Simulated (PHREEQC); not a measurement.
Model water analysis in mg/L, 65 °C, pH 2.23, pe 8.6: Na 937; K 538; Ca 111; Mg 180; Cl 176; S(6) as SO4 3880; Ba 2.75; Sr 163.

Valence states are taken as typed.

Model: ion-association model, phreeqc.dat, run in PHREEQC.

```yaml
ionic_strength: 0.0885 mol/kgw
specific_conductance: 16200 µS/cm
density: 0.985 g/cm³
total_alkalinity: -20.5 meq/kg
charge_balance_error: 10.4 %
```

```
species  molality  activity   log γ
-------  --------  --------  ------
Na+        0.0394    0.0306  -0.109
SO4-2      0.0184   0.00664  -0.442
HSO4-      0.0132    0.0102  -0.112
K+         0.0128   0.00968  -0.120
H+        0.00719   0.00589  -0.087
Cl-       0.00499   0.00380  -0.119
MgSO4     0.00445   0.00454   0.009
Mg+2      0.00300   0.00118  -0.406
Ca+2      0.00171  0.000645  -0.424
NaSO4-    0.00163   0.00127  -0.107
Sr+2      0.00108  0.000411  -0.420
KSO4-     0.00107  0.000836  -0.107
```

No solid was allowed to form. Saturation is exceeded, for instance for Barite, Celestite; the values hold only as long as no solid forms. At this temperature some constants are extrapolated from 25 °C, and those without enthalpy data are left unchanged.
